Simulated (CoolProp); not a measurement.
The fluid at 423.85 K and 0.268 MPa flows at 0.11 m/s in a round tube of 6 mm bore and 45 µm roughness, fully developed (64/Re and Nu = 3.66 if laminar; Colebrook and Gnielinski if turbulent). The same conditions are run with several fluids, on thermodynamics alone (safety and materials aside).

The numbers come from the reference Helmholtz-energy equation of state of each fluid (CHF3 (R23): Penoncello 2003; nitrogen: Span 2000; ammonia: Gao 2020; R245fa: Akasaka 2015; R22: Kamei 1995) in CoolProp.

Rank CHF3 (R23), nitrogen, ammonia, R245fa, R22 by Reynolds number, highest first.

R245fa (410), R22 (226), CHF3 (R23) (172), nitrogen (60.6), ammonia (57.8)

```csv
fluid,Darcy friction factor,pressure drop (Pa/m),heat-transfer coefficient (W/(m² K)),mass flow (kg/h)
CHF3 (R23),0.372,2.01,12.5,0.0600
nitrogen,1.06,2.27,21.0,0.0238
ammonia,1.11,1.46,25.0,0.0146
R245fa,0.156,1.65,16.7,0.117
R22,0.283,1.90,12.8,0.0745
```

Transport values come from each fluid's own correlations; those of R245fa, R22 are estimates that may be off by 10 % or more.
